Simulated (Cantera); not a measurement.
**Thermodynamics of metals in furnace atmospheres, feed Pb + CO + NH₃**

Input: 1 mol Pb, 10 mol CO, a varied amount of NH₃, at 950 °C and 0.100 bar.

These are equilibrium values from Cantera (NASA tables, ideal gas, pure condensed phases), not measurements of a reactor. Candidate condensed phases: C, C₆H₆, C₇H₈, C₈H₁₈, H₂O, Pb, PbO, PbO₂, Pb₃O₄; 139 gas species. Equilibrium is a limit: real reactors are often held back by kinetics, nucleation or transport.

```
n(NH₃) (mol)   x CO   x H₂    x N₂     x Pb     x CO₂     x CH₄  n C(graphite)  n Pb(l)
------------  -----  -----  ------  -------  --------  --------  -------------  -------
0.81          0.852  0.104  0.0346  0.00910  0.000996   1.43e-5         0.0135    0.893
2.6           0.651  0.254  0.0848  0.00910  0.000582   8.59e-5         0.0125    0.861
4.3           0.532  0.343   0.115  0.00910  0.000389  0.000157         0.0109    0.829
6.1           0.446  0.408   0.136  0.00910  0.000273  0.000221        0.00880    0.796
7.8           0.387  0.452   0.151  0.00910  0.000205  0.000272        0.00667    0.765
9.5           0.341  0.486   0.162  0.00910  0.000160  0.000315        0.00441    0.734
11            0.309  0.510   0.170  0.00910  0.000131  0.000347        0.00235    0.706
13            0.275  0.536   0.179  0.00910  0.000105  0.000376              0    0.670
15            0.247  0.557   0.186  0.00910   9.33e-5  0.000372              0    0.633
17            0.225  0.574   0.192  0.00910   8.31e-5  0.000366              0    0.596
18            0.215  0.581   0.194  0.00910   7.87e-5  0.000363              0    0.578
```
x: gas mole fraction; n: condensed amount in mol.

From 0.81 mol NH₃ to 11 mol NH₃ the condensed part is C(graphite) + Pb(l). From 13 mol NH₃ to 18 mol NH₃ the condensed part is Pb(l). The main Pb-bearing gas is Pb throughout. The share of Pb in condensed phases is highest at 0.81 mol NH₃ (89.3 %) and lowest at 18 mol NH₃ (57.8 %).
